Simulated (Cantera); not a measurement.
A perfectly stirred reactor is fed with C2H4 : O2 : N2 = 1 : 4.05 : 15.2 (molar parts), equivalence ratio 0.74, at 100000 Pa; it is adiabatic with a 600 K inlet, and is followed from long to short residence time, starting on the burning branch (τ in s: 0.027, 0.013, 0.0064, 0.0031, 0.0015, 0.00076, 0.00037, 0.00018, 8.9e-05, 4.4e-05, 2.2e-05, 1.1e-05, 5.2e-06).

Model: GRI-Mech 3.0 (53 species, 325 reactions), integrated in Cantera. GRI-Mech 3.0 was tuned for natural gas; its chemistry of ethylene as a main component is partial and can be far from experiment.

### Question
Predict: blow-out, bracketed by the residence times tried; x(C2H4) at τ = 27.0 ms; x(O2) at τ = 27.0 ms; x(CH3) at τ = 27.0 ms; x(O) at τ = 27.0 ms; x(NO2) at τ = 27.0 ms; x(C2H4) at τ = 0.370 ms; x(O2) at τ = 0.370 ms; x(CH3) at τ = 0.370 ms; x(O) at τ = 0.370 ms; x(NO2) at τ = 0.370 ms.

### Answer
blow-out, bracketed by the residence times tried: burning at 44.0 µs, out at 22.0 µs
x(C2H4) at τ = 27.0 ms: 3.14e-6
x(O2) at τ = 27.0 ms: 0.0524
x(CH3) at τ = 27.0 ms: 3.93e-7
x(O) at τ = 27.0 ms: 0.00143
x(NO2) at τ = 27.0 ms: 7.55e-7
x(C2H4) at τ = 0.370 ms: 7.13e-5
x(O2) at τ = 0.370 ms: 0.0612
x(CH3) at τ = 0.370 ms: 1.04e-5
x(O) at τ = 0.370 ms: 0.00807
x(NO2) at τ = 0.370 ms: 1.80e-8
